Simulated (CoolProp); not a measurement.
A single-stage vapour-compression cycle with the fluid: evaporating at 284.15 K (dew point), condensing at 322.15 K (bubble point), superheat 0 K, subcooling 0 K, compressor efficiency 0.75, no pressure losses. The same conditions are run with several fluids, on thermodynamics alone (safety and materials aside).

Computed with CoolProp (reference Helmholtz-energy equation of state of each fluid (R113: Marx 1992; R227EA: Lemmon 2016; neopentane: Lemmon 2006; R407C: Lemmon 2003; R143a: Lemmon and Jacobsen 2000; diethyl ether: Thol 2014)). Blends and air are pseudo-pure fits.

Question: Rank R113, R227EA, neopentane, R407C, R143a, diethyl ether by cooling COP, highest first.

Answer: R113 (4.85), diethyl ether (4.80), neopentane (4.58), R227EA (4.07), R143a (3.91), R407C (3.69)

```tsv
fluid	pressure ratio	discharge temperature (K)	refrigerating effect (kJ/kg)	volumetric capacity (kJ/m³)
R113	4.24	324.2	120	243
R227EA	3.09	322.2	73.4	1700
neopentane	3.24	322.1	225	772
R407C	3.25	345.7	139	3940
R143a	2.62	333.1	111	4250
diethyl ether	4.08	324.0	288	376
```

The compression ends wet for: R227EA; neopentane.
